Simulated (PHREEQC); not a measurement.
Part of a PHREEQC output (ion-association model, phreeqc.dat) (species under 1e-09 mol/kgw left out):

```
Initial solution 1.

-----------------------------Solution composition------------------------------

	Elements           Molality       Moles

	Cl                3.770e-02   3.770e-02
	Fe(3)             2.600e-03   2.600e-03
	Li                1.700e-03   1.700e-03
	S(6)              3.900e-03   3.900e-03

----------------------------Description of solution----------------------------

                                       pH  =   1.530      Charge balance
                                       pe  =   4.000
    Specific Conductance (µS/cm,  25°C)  = 13249
                        Density (g/cm³)  =   0.99819
                               Volume (L)  =   1.00372
                        Activity of water  =   0.999
                 Ionic strength (mol/kgw)  =   4.467e-02
                       Mass of water (kg)  =   1.000e+00
                 Total alkalinity (eq/kg)  =  -4.120e-02
                       Temperature (°C)  =  25.00
                  Electrical balance (eq)  =   8.187e-12
 Percent error, 100*(Cat-|An|)/(Cat+|An|)  =   0.00
                               Iterations  =  14
                                  Total H  = 1.110486e+02
                                  Total O  = 5.552191e+01

----------------------------Distribution of species----------------------------

                                               Log       Log       Log    mole V
   Species          Molality    Activity  Molality  Activity     Gamma  cm³/mol

   H+              3.434e-02   2.948e-02    -1.464    -1.530    -0.066      0.00
   H2O             5.551e+01   9.987e-01     1.744    -0.001     0.000     18.07
Cl            3.770e-02
   Cl-             3.727e-02   3.062e-02    -1.429    -1.514    -0.085     18.24
   FeCl+2          3.737e-04   1.788e-04    -3.427    -3.748    -0.320     (0)
   FeCl2+          2.941e-05   2.446e-05    -4.532    -4.612    -0.080     (0)
   FeCl3           7.412e-08   7.489e-08    -7.130    -7.126     0.004     (0)
Fe(3)         2.600e-03
   FeSO4+          1.166e-03   9.700e-04    -2.933    -3.013    -0.080     (0)
   Fe+3            7.648e-04   1.934e-04    -3.116    -3.714    -0.597     (0)
   FeCl+2          3.737e-04   1.788e-04    -3.427    -3.748    -0.320     (0)
   FeHSO4+2        1.632e-04   7.657e-05    -3.787    -4.116    -0.329     (0)
   FeOH+2          8.840e-05   4.230e-05    -4.054    -4.374    -0.320     (0)
   FeCl2+          2.941e-05   2.446e-05    -4.532    -4.612    -0.080     (0)
   Fe(SO4)2-       1.173e-05   9.706e-06    -4.931    -5.013    -0.082     (0)
   Fe2(OH)2+4      9.935e-07   4.816e-08    -6.003    -7.317    -1.314     (0)
   Fe(OH)2+        5.684e-07   4.745e-07    -6.245    -6.324    -0.078     (0)
   FeCl3           7.412e-08   7.489e-08    -7.130    -7.126     0.004     (0)
Li            1.700e-03
   Li+             1.697e-03   1.424e-03    -2.770    -2.847    -0.076     -1.24
   LiSO4-          3.418e-06   2.843e-06    -5.466    -5.546    -0.080     (0)
S(6)          3.900e-03
   HSO4-           1.584e-03   1.311e-03    -2.800    -2.882    -0.082     40.44
   FeSO4+          1.166e-03   9.700e-04    -2.933    -3.013    -0.080     (0)
   SO4-2           9.598e-04   4.574e-04    -3.018    -3.340    -0.322     15.19
   FeHSO4+2        1.632e-04   7.657e-05    -3.787    -4.116    -0.329     (0)
   Fe(SO4)2-       1.173e-05   9.706e-06    -4.931    -5.013    -0.082     (0)
   LiSO4-          3.418e-06   2.843e-06    -5.466    -5.546    -0.080     (0)

------------------------------Saturation indices-------------------------------

  Phase               SI** log IAP   log K(298 K,   1 atm)

  Fe(OH)3(a)       -4.01      0.88    4.89  Fe(OH)3
  Goethite          1.88      0.88   -1.00  FeOOH
  H2(g)           -11.11    -14.21   -3.10  H2
  H2O(g)           -1.50     -0.00    1.50  H2O
  Hematite          5.76      1.75   -4.01  Fe2O3
  O2(g)           -61.07    -63.96   -2.89  O2

**For a gas, SI = log10(fugacity). Fugacity = pressure * phi / 1 atm.
  For ideal gases, phi = 1.
```

Question: What share of the Fe does its main species hold, and what mean charge does dissolved Fe carry?

Answer: FeSO4+ holds 45 % of the Fe; over all its species the charge per Fe is 1.82.

This is a speciation only: nothing precipitates in the calculation. The solution is supersaturated, for example in Hematite (slow to form), Goethite (slow to form), so a real one may precipitate; this is no full list. Species that the database lacks are ignored. Rows of some solids may be left out of the saturation table. The pe isn't typed and stays at its default of 4, so the indices of metals, sulfur and redox gases mean little. The printed conductance leaves out ions that have no diffusion coefficient in the database.
